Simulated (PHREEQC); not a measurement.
# Hard or scaling water

Make-up at 25 °C: 0.2 mol CaCl2, 0.038 mol Na2HPO4 and 0.00065 mol KCl per kg of water. Closed to the air; pH follows from the charge balance.

Computed with PHREEQC (ion-association model, phreeqc.dat).

Give the saturation index SI = log(IAP/K) of Hydroxyapatite (Ca5(PO4)3OH), Sylvite (KCl), Halite (NaCl), before anything precipitates. Which could form?

Hydroxyapatite +17.47; Sylvite -4.88; Halite -3.43. Supersaturated: Hydroxyapatite. (pH 7.39.)

A positive SI says that a solid can form, not how fast.
